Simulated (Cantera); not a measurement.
Charge: 1 mol SiC, 0.53 mol CO₂, 1.9 mol N₂, at 700 °C and 8.10 mbar.

Method: chemical equilibrium by Gibbs-energy minimisation in Cantera with the NASA 1993 tables (ideal gas, pure condensed phases). Candidate condensed phases: C, Si, SiC, SiO₂, Si₂N₂O, Si₃N₄; 34 gas species. N₂ is the only nitrogen source here; it is nearly inert below about 1500 K, so the nitride shown seldom forms there in practice. Equilibrium is a limit: real reactors are often held back by kinetics, nucleation or transport.

Base state: N₂ 0.995, CO 0.00519 (mole fractions); condensed: C(graphite) + SiO₂(β-quartz) + Si₂N₂O(s).

Problem. What changes in the equilibrium state with this change: pressure from 8.10 mbar to 36.0 mbar?

Solution. 
```csv
species,before,after
N₂,0.995,0.998
CO,0.00519,0.00192
"C(graphite), mol",1.52,1.53
"SiO₂(β-quartz), mol",0.368,0.371
"Si₂N₂O(s), mol",0.316,0.314
```
